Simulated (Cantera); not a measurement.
Cantera run:

```python
import numpy as np
import cantera as ct

gas_names = """
    C CN CO CO2 C2 CCN CNC C2N2 C2O C3 C3O2 C4 C4N2 C5 N NCO NO NO2 NO3 N2 N2O O O2 O3 Si SiC SiC2 SiN
    SiO SiO2 Si2 Si2C Si2N Si3
""".split()
cond_names = """
    C(gr) Si(cr) Si(L) SiC(b) SiO2(Lqz) SiO2(hqz) SiO2(L) Si2N2O(s) Si3N4(a)
""".split()


# ... load() reads the species with a 1 bar reference pressure and builds the phases ...
atoms = {
    'SiC': {'Si': 1, 'C': 1},
    'CO2': {'C': 1, 'O': 2},
    'N2': {'N': 2},
}
top_T = {'C(gr)': 4500, 'SiC(b)': 3050, 'Si2N2O(s)': 2100, 'Si3N4(a)': 2400}  # K; cautious upper limits of use, not melting points


# ... equilibrate(T, P, feed) seeds the gas with the atoms and calls Mixture.equilibrate('TP', solver="vcs", rtol=1e-11, max_steps=5000) ...
results = []
feed = {'SiC': 1, 'CO2': 0.013, 'N2': 110}  # mol
P = 60  # Pa
for T in [1098, 1198, 1298, 1398, 1498, 1598, 1698, 1798, 1898, 1998, 2098]:
    mix = equilibrate(T, P, feed)
    results.append((T, P, feed, dict(zip(mix.species_names, mix.species_moles))))

top = {s: max(r[3][s] / sum(r[3][g] for g in gas_names) for r in results) for s in gas_names}
cols = sorted((s for s in top if top[s] > 1e-06), key=lambda s: -top[s])[:5]
seen = [c for c in cond_names if any(r[3].get(c, 0) > 1e-12 for r in results)]
print("log10 of partial pressures in bar; condensed amounts in mol")
print(f"{'T/K':>10s}" + "".join(f"{s[:9]:>10s}" for s in cols + seen))
for T, P, feed, n in results:
    ng = sum(n[g] for g in gas_names)
    print(f"{T:10.4g}" + "".join(f"{np.log10(max(n[s] / ng * P / 1e5, 1e-99)):10.3f}" for s in cols)
          + "".join(f"{n.get(c, 0):10.4g}" for c in seen))
```

Result:

```
log10 of partial pressures in bar; condensed amounts in mol
       T/K        N2        Si      SiC2        CO      Si2C     C(gr)    SiC(b) Si2N2O(s)  Si3N4(a)
      1098    -3.222   -17.550   -22.372    -9.316   -23.095     1.013         0   0.02591    0.3161
      1198    -3.222   -14.790   -18.966    -8.005   -19.039     1.011         0    0.0242    0.3172
      1298    -3.222   -12.606   -16.873    -6.928   -16.228         0    0.9914  0.004287         0
      1398    -3.222   -10.468   -15.560    -6.920   -13.661         0    0.9909   0.00163  0.001161
      1498    -3.222    -9.026   -14.017    -6.971   -11.850         0    0.9934         0         0
      1598    -3.222    -8.021   -12.417    -6.954   -10.525         0    0.9926         0         0
      1698    -3.222    -7.338   -10.804    -6.887    -9.563         0    0.9891         0         0
      1798    -3.222    -7.133    -8.974    -6.851    -9.111 0.0007128    0.9857         0         0
      1898    -3.222    -6.344    -7.946    -6.852    -8.105   0.06983     0.911         0         0
      1998    -3.224    -5.636    -7.023    -6.854    -7.201    0.4085    0.5293         0         0
      2098    -3.226    -5.312    -6.507    -6.855    -7.021    0.8445         0         0         0
```

Cantera equilibrium calculation (NASA polynomials, part measured and part estimated; ideal gas, pure solids and liquids). N2 is the only nitrogen source here; it is nearly inert below about 1500 K, so the nitride shown seldom forms there in practice. Mutual solubility and eutectic melting of coexisting phases are not modelled. The tables' values for SiN are old estimates; treat these amounts as uncertain.
